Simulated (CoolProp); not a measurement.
A single-stage vapour-compression cycle with R1123: evaporating at 211.15 K (dew point), condensing at 259.15 K (bubble point), superheat 8 K, subcooling 2 K, compressor efficiency 0.6, no pressure losses. Each further row changes one setting.

Computed with CoolProp (reference Helmholtz-energy equation of state, Akasaka 2020).

```tsv
case	cooling COP	pressure ratio	discharge temperature (K)	refrigerating effect (kJ/kg)	volumetric capacity (kJ/m³)
as stated	2.13	7.22	325.7	170	771
evaporating temperature 216.15 K	2.49	5.61	317.6	173	994
condensing temperature 254.15 K	2.44	6.11	316.5	177	803
subcooling 7 K	2.21	7.22	325.7	177	803
superheat 18 K	2.12	7.22	337.4	178	765
compressor efficiency 0.5	1.77	7.22	342.6	170	771
```
